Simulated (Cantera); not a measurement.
Standard-state values (1 bar) from the NASA 1993 polynomials, evaluated with Cantera. Values are per mole of reaction as written; species without (g) are pure solids or liquids, kept so even where they would boil at 1 bar. FeS: taken at fixed stoichiometry.

**Question.** Between 425 and 775 K, where is each reaction favourable under standard conditions?
- 2 FeS₂ + C = CS₂(g) + 2 FeS
- FeS₂ = S + FeS

**Answer.** 
- 2 FeS₂ + C = CS₂(g) + 2 FeS: ΔG° is 151 kJ at 425 K and 53 kJ at 775 K; it stays positive (K < 1). ΔH° is 274 kJ and ΔS° 285 J/K at 775 K.
- FeS₂ = S + FeS: ΔG° is 52 kJ at 425 K and 28 kJ at 775 K; it stays positive (K < 1). ΔH° is 87 kJ and ΔS° 77 J/K at 775 K.
